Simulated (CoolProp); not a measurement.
A single-stage vapour-compression cycle with the fluid: evaporating at 287.15 K (dew point), condensing at 348.15 K (bubble point), superheat 8 K, subcooling 0 K, compressor efficiency 0.6, no pressure losses. The same conditions are run with several fluids, on thermodynamics alone (safety and materials aside).

Model: reference Helmholtz-energy equation of state of each fluid (R407C: Lemmon 2003; isobutene: Lemmon 2005; R245fa: Akasaka 2015; R123: Younglove 1994; R1336mzz(E): Akasaka 2023; R1234ze(Z): Akasaka 2019), in CoolProp. Blends and air are pseudo-pure fits.

| fluid | cooling COP | pressure ratio | discharge temperature (K) | refrigerating effect (kJ/kg) | volumetric capacity (kJ/m³) |
|---|---|---|---|---|---|
| R407C | 1.42 | 5.17 | 395.6 | 97.5 | 2900 |
| isobutene | 2.03 | 5.10 | 372.5 | 231 | 1220 |
| R245fa | 2.03 | 7.15 | 368.4 | 121 | 664 |
| R123 | 2.17 | 7.22 | 377.2 | 117 | 448 |
| R1336mzz(E) | 1.80 | 6.52 | 358.8 | 78.8 | 718 |
| R1234ze(Z) | 2.10 | 6.38 | 378.7 | 138 | 804 |
